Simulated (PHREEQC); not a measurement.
Part of a PHREEQC output (ion-association model, wateq4f.dat) (species under 1e-09 mol/kgw left out):

```
Initial solution 1.

-----------------------------Solution composition------------------------------

	Elements           Molality       Moles

	Al                5.800e-02   5.800e-02
	Cl                9.816e-02   9.816e-02
	Cu(2)             4.800e-02   4.800e-02
	Na                7.600e-04   7.600e-04
	S(6)              8.700e-02   8.700e-02

----------------------------Description of solution----------------------------

                                       pH  =   3.149      Charge balance
                                       pe  =   4.000
                        Activity of water  =   0.996
                 Ionic strength (mol/kgw)  =   2.380e-01
                       Mass of water (kg)  =   1.000e+00
                 Total alkalinity (eq/kg)  =  -1.400e-03
                       Temperature (°C)  =  25.00
                  Electrical balance (eq)  =   5.358e-12
 Percent error, 100*(Cat-|An|)/(Cat+|An|)  =   0.00
                               Iterations  =  13
                                  Total H  = 1.110140e+02
                                  Total O  = 5.585429e+01

----------------------------Distribution of species----------------------------

                                               Log       Log       Log    mole V
   Species          Molality    Activity  Molality  Activity     Gamma  cm³/mol

   H+              8.965e-04   7.091e-04    -3.047    -3.149    -0.102      0.00
   H2O             5.551e+01   9.962e-01     1.744    -0.002     0.000     18.07
Al            5.800e-02
   AlSO4+          3.853e-02   2.762e-02    -1.414    -1.559    -0.145     (0)
   Al+3            1.219e-02   1.476e-03    -1.914    -2.831    -0.917     (0)
   Al(SO4)2-       7.208e-03   5.167e-03    -2.142    -2.287    -0.145     (0)
   AlOH+2          7.037e-05   2.060e-05    -4.153    -4.686    -0.534     (0)
   AlHSO4+2        5.793e-06   1.736e-06    -5.237    -5.760    -0.523     (0)
   Al(OH)2+        3.084e-07   2.268e-07    -6.511    -6.644    -0.133     (0)
Cl            9.816e-02
   Cl-             9.539e-02   6.663e-02    -1.020    -1.176    -0.156     (0)
   CuCl+           2.641e-03   1.863e-03    -2.578    -2.730    -0.152     (0)
   CuCl2           6.311e-05   6.667e-05    -4.200    -4.176     0.024     (0)
   CuCl3-          2.235e-08   1.576e-08    -7.651    -7.802    -0.152     (0)
Cu(2)         4.800e-02
   Cu+2            3.342e-02   1.039e-02    -1.476    -1.983    -0.507     (0)
   CuSO4           1.188e-02   1.255e-02    -1.925    -1.901     0.024     (0)
   CuCl+           2.641e-03   1.863e-03    -2.578    -2.730    -0.152     (0)
   CuCl2           6.311e-05   6.667e-05    -4.200    -4.176     0.024     (0)
   CuOH+           2.069e-07   1.460e-07    -6.684    -6.836    -0.152     (0)
   Cu2(OH)2+2      3.110e-08   9.321e-09    -7.507    -8.031    -0.523     (0)
   CuCl3-          2.235e-08   1.576e-08    -7.651    -7.802    -0.152     (0)
Na            7.600e-04
   Na+             7.381e-04   5.425e-04    -3.132    -3.266    -0.134     (0)
   NaSO4-          2.187e-05   1.608e-05    -4.660    -4.794    -0.133     (0)
S(6)          8.700e-02
   AlSO4+          3.853e-02   2.762e-02    -1.414    -1.559    -0.145     (0)
   SO4-2           2.158e-02   5.916e-03    -1.666    -2.228    -0.562     (0)
   CuSO4           1.188e-02   1.255e-02    -1.925    -1.901     0.024     (0)
   Al(SO4)2-       7.208e-03   5.167e-03    -2.142    -2.287    -0.145     (0)
   HSO4-           5.690e-04   4.079e-04    -3.245    -3.389    -0.145     (0)
   NaSO4-          2.187e-05   1.608e-05    -4.660    -4.794    -0.133     (0)
   AlHSO4+2        5.793e-06   1.736e-06    -5.237    -5.760    -0.523     (0)

------------------------------Saturation indices-------------------------------

  Phase               SI** log IAP   log K(298 K,   1 atm)

  Al(OH)3(a)       -4.19      6.61   10.80  Al(OH)3
  Antlerite        -3.88      4.41    8.29  Cu3(OH)4SO4
  Atacamite        -3.04      4.30    7.34  Cu2(OH)3Cl
  Basaluminite     -4.77     17.93   22.70  Al4(OH)10SO4
  Boehmite         -1.97      6.61    8.58  AlOOH
  Brochantite      -6.62      8.72   15.34  Cu4(OH)6SO4
  Chalcanthite     -1.58     -4.22   -2.64  CuSO4:5H2O
  Cu(OH)2          -4.33      4.31    8.64  Cu(OH)2
  CuOCuSO4        -11.43      0.10   11.53  CuO:CuSO4
  CuSO4            -7.22     -4.21    3.01  CuSO4
  Diaspore         -0.27      6.61    6.88  AlOOH
  Gibbsite         -1.50      6.61    8.11  Al(OH)3
  H2(g)           -14.30    -17.45   -3.15  H2
  H2O(g)           -1.51     -0.00    1.51  H2O
  Halite           -6.02     -4.44    1.58  NaCl
  Jurbanite         1.32     -1.91   -3.23  AlOHSO4
  Langite          -8.07      8.72   16.79  Cu4(OH)6SO4:H2O
  Melanothallite   -8.07     -4.34    3.73  CuCl2
  Mirabilite       -7.66     -8.78   -1.11  Na2SO4:10H2O
  O2(g)           -54.59    -57.49   -2.89  O2
  Tenorite         -3.31      4.31    7.62  CuO
  Thenardite       -8.58     -8.76   -0.18  Na2SO4

**For a gas, SI = log10(fugacity). Fugacity = pressure * phi / 1 atm.
  For ideal gases, phi = 1.
```

Task: What share of the Na does its main species hold, and what mean charge does dissolved Na carry?

Result: Na+ holds 97 % of the Na; over all its species the charge per Na is 0.94.

Precipitation was switched off in this run. Rows of some solids may be left out of the saturation table. The pe isn't typed and stays at its default of 4, so the indices of metals, sulfur and redox gases mean little.
